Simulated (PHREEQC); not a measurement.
Predominance of As at 25 °C: total As 3e-06 mol/kgw, S(6) 0.014, in an inert sodium salt; pH is set by adding NaOH or an inert acid, and the ionic strength runs from 0.14 to 0.30 mol/kgw over the map. No CO2 enters from the air. The second axis is pe, inside the stability field of water, with full redox equilibrium. The run lets Arsenolite, Orpiment, As_native, Realgar precipitate or redissolve, and no other solid.  Each point names the form that holds most of the As.

Equilibrium calculation in PHREEQC: ion-association model, wateq4f.dat.

**Question.** At pe = -5.5, how does the predominant form change with pH (grid from 6 to 13, step 1)?

**Answer.** AsS(OH)(HS)- at pH 6 to 8; H3AsO3 (aq) at pH 9; H2AsO3- at pH 10; HAsO4-2 at pH 11; AsO4-3 at pH 12 to 13.

**Question.** At pe = 3.5, how does the predominant form change with pH (grid from 1 to 13, step 1)?

**Answer.** Orpiment (solid) at pH 1; H3AsO3 (aq) at pH 2 to 4; H2AsO4- at pH 5 to 6; HAsO4-2 at pH 7 to 11; AsO4-3 at pH 12 to 13.

Phases and species missing from the database can't appear, and slow reactions may keep a real system off this map.
